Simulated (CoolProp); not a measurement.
Model: reference Helmholtz-energy equation of state, Akasaka 2012, in CoolProp.

**Question.** For CF3OCH3 (HFE-143m), give the phase and the Joule-Thomson coefficient (K/MPa) at 420 K and 101 kPa.

**Answer.** 
- 420 K and 101 kPa: gas; Joule-Thomson coefficient 7.98
